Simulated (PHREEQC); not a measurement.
0.032 mol of Quartz (SiO2) reacts with 1 kg of water holding 0.036 mol NaCl at 25 °C by the database's rate law, with 0.65 m² per mol, salt factor 35. Oxygen alone is held at its pressure in air (log pO2 = -0.68). The system is closed to CO2. Precipitation was switched off in this run.

Equilibrium calculation in PHREEQC: ion-association model, phreeqc.dat.

| time (s) | dissolved Si (mol/kgw) | SI of Quartz |
|---|---|---|
| 62500 | 9.25e-10 | -5.05 |
| 187500 | 2.77e-9 | -4.57 |
| 250000 | 3.70e-9 | -4.45 |
| 375000 | 5.55e-9 | -4.27 |
| 500000 | 7.40e-9 | -4.15 |
| 562500 | 8.32e-9 | -4.10 |
| 687500 | 1.02e-8 | -4.01 |
| 812500 | 1.20e-8 | -3.94 |
| 875000 | 1.29e-8 | -3.90 |
| 1000000 | 1.48e-8 | -3.85 |

Species that the database lacks are ignored.
